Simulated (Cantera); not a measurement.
Feed: 1 mol acetone, 1 mol NH₃, 0.45 mol N₂, at 2523 K and 2780 Torr.

Equilibrium computed with Cantera from the NASA thermochemical tables; the gas is ideal and each condensed phase is pure. Candidate condensed phases: C, C₆H₆, C₇H₈, C₈H₁₈, H₂O; 136 gas species. The feed counts by its element totals alone. Equilibrium is a limit: real reactors are often held back by kinetics, nucleation or transport.

Base state: H₂ 0.667, CO 0.154, N₂ 0.134, HCN 0.0224, H 0.0118, C₂H₂ (acetylene) 0.00794, HNC 0.00269, CH₄ 0.000238 (mole fractions); condensed: C(graphite).

### Question
What changes in the equilibrium state with this change: acetone replaced by CO?

### Answer
```
species            before     after
----------------  -------  --------
H₂                  0.667     0.427
CO                  0.154     0.288
N₂                  0.134     0.274
HCN                0.0224  0.000513
H                  0.0118   0.00945
C₄H₂              3.91e-5     <1e-9
C₂H₄              1.31e-5   2.16e-9
C₂H₂ (acetylene)  0.00794   2.04e-6
C(graphite), mol     1.73         0
```

### Question
What changes in the equilibrium state with this change: temperature from 2523 K to 2598.15 K?

### Answer
| species | before | after |
|---|---|---|
| H₂ | 0.667 | 0.658 |
| CO | 0.154 | 0.154 |
| N₂ | 0.134 | 0.131 |
| H | 0.0118 | 0.0161 |
| HCN | 0.0224 | 0.0263 |
| C₂H₂ (acetylene) | 0.00794 | 0.0106 |
| C₂H | 1.06e-5 | 2.27e-5 |
| C₄H₂ | 3.91e-5 | 7.07e-5 |
| C(graphite), mol | 1.73 | 1.66 |
